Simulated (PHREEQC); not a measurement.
Synthetic water in mmol/kgw, 25 °C, pH 6.33, pe 1.5:

```json
[
 {"constituent": "Na", "mmol/kgw": "19"},
 {"constituent": "K", "mmol/kgw": "0.865"},
 {"constituent": "Ca", "mmol/kgw": "1.5"},
 {"constituent": "Mg", "mmol/kgw": "2.68"},
 {"constituent": "Cl", "mmol/kgw": "8.51"},
 {"constituent": "S(6)", "mmol/kgw": "8.05"},
 {"constituent": "Alkalinity (meq/kgw)", "mmol/kgw": "4.36"},
 {"constituent": "Sr", "mmol/kgw": "0.0611"},
 {"constituent": "N(-3)", "mmol/kgw": "0.141"},
 {"constituent": "Ba", "mmol/kgw": "0.02"}
]
```

Na is adjusted to close the charge balance.
Valence states are taken as typed.

All values are PHREEQC results (ion-association model, wateq4f.dat), not measurements.

Each row changes one thing in this solution. No solid was allowed to form.

```
case                                               ionic strength (mol/kgw)  SO4-2 (mol/kgw)  HCO3- (mol/kgw)  CO2 (mol/kgw)  Mg+2 (mol/kgw)  Ca+2 (mol/kgw)  SI of Celestite (SrSO4)  SI of Gypsum (CaSO4:2H2O)
-------------------------------------------------  ------------------------  ---------------  ---------------  -------------  --------------  --------------  -----------------------  -------------------------
as made                                                              0.0358          0.00656          0.00424        0.00375         0.00187         0.00110                    -0.48                      -1.15
pH from 6.33 to 6.03 at the same alkalinity                          0.0358          0.00656          0.00425        0.00749         0.00187         0.00110                    -0.48                      -1.15
pH from 6.33 to 5.5 at the same alkalinity                           0.0358          0.00656          0.00425         0.0254         0.00187         0.00110                    -0.48                      -1.15
temperature from 25 to 40 °C at the same typed pH                       [?]          0.00634          0.00424        0.00330         0.00169         0.00107                    -0.47                      -1.16
Mg from 2.68 to 5.36 mmol/kgw                                        0.0360              [?]              [?]        0.00371         0.00384             [?]                    -0.51                      -1.18
all concentrations times 3 at the same typed pH                       0.101           0.0177              [?]         0.0100         0.00481         0.00288                    +0.11                      -0.55
```

Question: Fill in the missing entries.

Answer: 
- temperature from 25 to 40 °C at the same typed pH, ionic strength (mol/kgw): 0.0350
- Mg from 2.68 to 5.36 mmol/kgw, SO4-2 (mol/kgw): 0.00603
- Mg from 2.68 to 5.36 mmol/kgw, HCO3- (mol/kgw): 0.00420
- Mg from 2.68 to 5.36 mmol/kgw, Ca+2 (mol/kgw): 0.00112
- all concentrations times 3 at the same typed pH, HCO3- (mol/kgw): 0.0124

Some of these states are supersaturated (in Barite, Celestite, for instance). At this temperature some constants are extrapolated from 25 °C, and those without enthalpy data are left unchanged.
